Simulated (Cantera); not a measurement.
## Reactions in the system Cl-H-Li-N

Source: NASA polynomial tables (part measured, part estimated), evaluated in Cantera. Values are per mole of reaction as written; species without (g) are pure solids or liquids, kept so even where they would boil at 1 bar.

Cl₂(g) + 2 Li₃N + 8 H(g) ⇌ 6 Li(g) + 2 NH₄Cl

```tsv
T (K)	ΔH° (kJ)	ΔS° (J/K)	ΔG° (kJ)	log10 K
300	-1088.3	-243.8	-1015.2	176.75
398	-1093.1	-257.8	-990.5	130.00
423	-1094.2	-260.5	-984.0	121.51
448	-1095.3	-262.9	-977.5	113.97
473	-1089.1	-249.4	-971.2	107.25
498	-1091.4	-254.1	-964.9	101.20
523	-1093.7	-258.6	-958.5	95.72
548	-1095.9	-262.8	-951.9	90.74
573	-1098.2	-266.7	-945.3	86.17
598	-1100.4	-270.5	-938.6	81.98
623	-1102.5	-274.1	-931.8	78.12
```
